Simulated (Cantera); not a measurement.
A perfectly stirred reactor is fed with C2H6 : O2 : N2 = 1 : 8.33 : 31.3 (molar parts), equivalence ratio 0.42, at 32000 Pa; it is adiabatic with a 475 K inlet, and is followed from long to short residence time, starting on the burning branch (τ in s: 0.066, 0.027, 0.011, 0.0044, 0.0018, 0.00072, 0.00029, 0.00012, 4.7e-05, 1.9e-05).

Detailed kinetics in Cantera: GRI-Mech 3.0 (53 species, 325 reactions).

**Question.** What does this change do: inlet temperature 475 to 625 K?

**Answer.** 
```
quantity                                                                       before                                 after
------------------------------------------------  -----------------------------------  ------------------------------------
blow-out, bracketed by the residence times tried  burning at 1.80 ms, out at 0.720 ms  burning at 0.720 ms, out at 0.290 ms
x(C2H6) at τ = 66.0 ms                                                        6.18e-6                               3.56e-6
x(O2) at τ = 66.0 ms                                                            0.117                                 0.117
x(H) at τ = 66.0 ms                                                           8.80e-5                              0.000120
x(CH2) at τ = 66.0 ms                                                         2.87e-8                               2.91e-8
x(HCN) at τ = 66.0 ms                                                        4.67e-10                              6.99e-10
x(C2H6) at τ = 0.720 ms                                                        0.0246                              0.000222
x(O2) at τ = 0.720 ms                                                           0.205                                 0.127
x(H) at τ = 0.720 ms                                                           <1e-12                               0.00117
x(CH2) at τ = 0.720 ms                                                         <1e-12                               2.02e-6
x(HCN) at τ = 0.720 ms                                                         <1e-12                               2.33e-8
```

**Question.** What does this change do: inlet temperature 475 to 823 K?

**Answer.** 
```csv
quantity,before,after
"blow-out, bracketed by the residence times tried","burning at 1.80 ms, out at 0.720 ms","burning at 0.290 ms, out at 0.120 ms"
x(C2H6) at τ = 66.0 ms,6.18e-6,1.86e-6
x(O2) at τ = 66.0 ms,0.117,0.117
x(H) at τ = 66.0 ms,8.80e-5,0.000168
x(CH2) at τ = 66.0 ms,2.87e-8,3.12e-8
x(HCN) at τ = 66.0 ms,4.67e-10,1.43e-9
x(C2H6) at τ = 0.720 ms,0.0246,6.65e-5
x(O2) at τ = 0.720 ms,0.205,0.121
x(H) at τ = 0.720 ms,<1e-12,0.00252
x(CH2) at τ = 0.720 ms,<1e-12,1.40e-6
x(HCN) at τ = 0.720 ms,<1e-12,2.25e-8
```
